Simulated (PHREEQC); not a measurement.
Part of a PHREEQC output (ion-association model, wateq4f.dat) (species under 1e-09 mol/kgw left out):

```
Initial solution 1.

-----------------------------Solution composition------------------------------

	Elements           Molality       Moles

	B                 2.400e-04   2.400e-04
	Br                2.800e-03   2.800e-03
	F                 9.600e-04   9.600e-04
	K                 2.800e-03   2.800e-03
	Li                1.500e-04   1.500e-04
	Pb                1.200e-04   1.200e-04

----------------------------Description of solution----------------------------

                                       pH  =   3.848      Charge balance
                                       pe  =   4.000
                        Activity of water  =   1.000
                 Ionic strength (mol/kgw)  =   3.405e-03
                       Mass of water (kg)  =   1.000e+00
                 Total alkalinity (eq/kg)  =  -5.700e-04
                       Temperature (°C)  =  93.00
                  Electrical balance (eq)  =   2.230e-13
 Percent error, 100*(Cat-|An|)/(Cat+|An|)  =   0.00
                               Iterations  =   8
                                  Total H  = 1.110137e+02
                                  Total O  = 5.550694e+01

----------------------------Distribution of species----------------------------

                                               Log       Log       Log    mole V
   Species          Molality    Activity  Molality  Activity     Gamma  cm³/mol

   H+              1.517e-04   1.418e-04    -3.819    -3.848    -0.029      0.00
   OH-             3.171e-09   2.944e-09    -8.499    -8.531    -0.032     (0)
   H2O             5.551e+01   9.999e-01     1.744    -0.000     0.000     18.70
B             2.400e-04
   H3BO3           2.392e-04   2.394e-04    -3.621    -3.621     0.000     (0)
   BF2(OH)2-       6.507e-07   6.034e-07    -6.187    -6.219    -0.033     (0)
   BF(OH)3-        9.193e-08   8.525e-08    -7.037    -7.069    -0.033     (0)
   BF3OH-          1.841e-08   1.707e-08    -7.735    -7.768    -0.033     (0)
   BF4-            4.953e-09   4.593e-09    -8.305    -8.338    -0.033     (0)
   H2BO3-          2.878e-09   2.668e-09    -8.541    -8.574    -0.033     (0)
Br            2.800e-03
   Br-             2.772e-03   2.576e-03    -2.557    -2.589    -0.032     (0)
   PbBr+           2.754e-05   2.559e-05    -4.560    -4.592    -0.032     (0)
   PbBr2           1.249e-08   1.250e-08    -7.903    -7.903     0.000     (0)
F             9.600e-04
   F-              5.393e-04   5.008e-04    -3.268    -3.300    -0.032     (0)
   HF              4.166e-04   4.170e-04    -3.380    -3.380     0.000     (0)
   HF2-            9.177e-07   8.522e-07    -6.037    -6.069    -0.032     (0)
   PbF+            6.557e-07   6.092e-07    -6.183    -6.215    -0.032     (0)
   BF2(OH)2-       6.507e-07   6.034e-07    -6.187    -6.219    -0.033     (0)
   BF(OH)3-        9.193e-08   8.525e-08    -7.037    -7.069    -0.033     (0)
   H2F2            2.955e-08   2.958e-08    -7.529    -7.529     0.000     (0)
   BF3OH-          1.841e-08   1.707e-08    -7.735    -7.768    -0.033     (0)
   PbF2            6.225e-09   6.230e-09    -8.206    -8.206     0.000     (0)
   BF4-            4.953e-09   4.593e-09    -8.305    -8.338    -0.033     (0)
K             2.800e-03
   K+              2.800e-03   2.600e-03    -2.553    -2.585    -0.032     (0)
Li            1.500e-04
   Li+             1.500e-04   1.398e-04    -3.824    -3.855    -0.031     (0)
Pb            1.200e-04
   Pb+2            9.177e-05   6.841e-05    -4.037    -4.165    -0.128     (0)
   PbBr+           2.754e-05   2.559e-05    -4.560    -4.592    -0.032     (0)
   PbF+            6.557e-07   6.092e-07    -6.183    -6.215    -0.032     (0)
   PbBr2           1.249e-08   1.250e-08    -7.903    -7.903     0.000     (0)
   PbOH+           1.012e-08   9.403e-09    -7.995    -8.027    -0.032     (0)
   PbF2            6.225e-09   6.230e-09    -8.206    -8.206     0.000     (0)

------------------------------Saturation indices-------------------------------

  Phase               SI** log IAP   log K(366 K,   1 atm)

  H2(g)           -15.70    -19.09   -3.39  H2
  H2O(g)           -0.08     -0.00    0.08  H2O
  Litharge         -6.96      3.53   10.49  PbO
  Massicot         -7.09      3.53   10.63  PbO
  Minium          -33.41     26.29   59.70  Pb3O4
  O2(g)           -33.22    -36.34   -3.11  O2
  Pb(BO2)2        -10.53     -3.71    6.82  Pb(BO2)2
  Pb(OH)2          -2.71      3.53    6.25  Pb(OH)2
  Pb2O(OH)2       -19.14      7.06   26.20  PbO:Pb(OH)2
  Pb2O3           -38.28     22.76   61.04  Pb2O3
  PbBrF            -1.56    -10.05   -8.49  PbBrF
  PbF2             -3.23    -10.77   -7.54  PbF2
  PbMetal         -16.49    -12.16    4.32  Pb
  PbO:0.3H2O       -9.45      3.53   12.98  PbO:0.33H2O
  Plattnerite     -20.44     19.23   39.67  PbO2

**For a gas, SI = log10(fugacity). Fugacity = pressure * phi / 1 atm.
  For ideal gases, phi = 1.
```

Problem. What share of the Pb does its main species hold, and what mean charge does dissolved Pb carry?

Solution. Pb+2 holds 76 % of the Pb; over all its species the charge per Pb is 1.76.

This is a speciation only: nothing precipitates in the calculation. At this temperature some constants are extrapolated from 25 °C, and those without enthalpy data are left unchanged. Real BF4- forms and hydrolyses slowly; the run takes it at equilibrium. Rows of some solids may be left out of the saturation table. The pe isn't typed and stays at its default of 4, so the indices of metals, sulfur and redox gases mean little. Solids whose constants lack an enthalpy keep their 25 °C log K in the table.
